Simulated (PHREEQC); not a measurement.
Solution (20 °C): 0.24 mol HCl, 0.00058 mol Li2SO4 and 0.013 mol Fe2(SO4)3 per kg of water. Closed to the air; pH follows from the charge balance.

All values are PHREEQC results (ion-association model, phreeqc.dat), not measurements.

Give the saturation index SI = log(IAP/K) of Fe(OH)3(a) (Fe(OH)3), Goethite (FeOOH), Hematite (Fe2O3), before anything precipitates. Which could form?

Fe(OH)3(a) -5.93; Goethite -0.22; Hematite +1.55. Supersaturated: Hematite. (pH 0.78.)

A positive SI says that a solid can form, not how fast.
